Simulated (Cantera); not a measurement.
Source: NASA polynomial tables (part measured, part estimated), evaluated in Cantera. Values are per mole of reaction as written; species without (g) are pure solids or liquids, kept so even where they would boil at 1 bar.

Question: Between 300 and 950 K, where is each reaction favourable under standard conditions?
- O₃(g) + 3 H(g) + 3 Cs(g) ⇌ 3 CsOH
- H₂O(g) + Cs ⇌ CsOH + H(g)

Answer: 
- O₃(g) + 3 H(g) + 3 Cs(g) ⇌ 3 CsOH: ΔG° is -2031 kJ at 300 K and -1560 kJ at 950 K; it stays negative (K > 1). ΔH° is -2197 kJ and ΔS° -671 J/K at 950 K.
- H₂O(g) + Cs ⇌ CsOH + H(g): ΔG° is 61 kJ at 300 K and 81 kJ at 950 K; it stays positive (K < 1). ΔH° is 75 kJ and ΔS° -7 J/K at 950 K.
